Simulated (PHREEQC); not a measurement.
Predominance of Al at 10 °C: total Al 1e-05 mol/kgw, in an inert sodium salt; pH is set by adding NaOH or an inert acid, and the ionic strength runs from 0.10 to 0.12 mol/kgw over the map. No CO2 enters from the air. The second axis is log10 of total F in mol/kgw; Al is present as Al, under 0.21 atm of O2. Solids allowed: Gibbsite. Others were left out.  Each point names the form that holds most of the Al.

Model: ion-association model, wateq4f.dat, run in PHREEQC.

```
log total F | pH from 2 to 12 in steps of 0.62
  -2.6 | ddddddddddaaabbbb
  -3.1 | eddddddddaaaabbbb
  -3.6 | eeddddddaaaaabbbb
  -4.1 | eeeeeeeaaaaaabbbb
  -4.6 | ffeeeeaaaaaaabbbb
  -5.1 | cfffffaaaaaaabbbb
  -5.6 | cccccaaaaaaaabbbb
  -6.1 | cccccaaaaaaaabbbb
  -6.6 | cccccaaaaaaaabbbb
  -7.1 | cccccaaaaaaaabbbb
  -7.6 | cccccaaaaaaaabbbb
  -8.1 | cccccaaaaaaaabbbb
  -8.6 | cccccaaaaaaaabbbb
```

Key: a = Gibbsite (solid), b = Al(OH)4-, c = Al+3, d = AlF3 (aq), e = AlF2+, f = AlF+2.

Phases and species missing from the database can't appear, and slow reactions may keep a real system off this map. Constants without temperature data keep their 25 °C values here. Fluoro complexes past AlF4- and FeF3 are missing from the database.
